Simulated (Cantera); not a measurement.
# Reactions in the system Cr-N-O

Standard-state values (1 bar) from the NASA 1993 polynomials, evaluated with Cantera. Values are per mole of reaction as written; species without (g) are pure solids or liquids, kept so even where they would boil at 1 bar.

6 NO2(g) + 8 CrN = 4 Cr2O3 + 7 N2(g)

```
T (K)  ΔH° (kJ)  ΔS° (J/K)  ΔG° (kJ)  log10 K
-----  --------  ---------  --------  -------
598     -3800.1      -60.1   -3764.2   328.79
673     -3799.5      -59.2   -3759.7   291.80
748     -3799.1      -58.6   -3755.3   262.24
823     -3798.9      -58.4   -3750.9   238.06
898     -3799.0      -58.4   -3746.5   217.92
973     -3799.2      -58.7   -3742.1   200.89
1048    -3799.7      -59.1   -3737.7   186.29
1123    -3800.2      -59.6   -3733.3   173.64
1198    -3800.8      -60.1   -3728.8   162.58
```
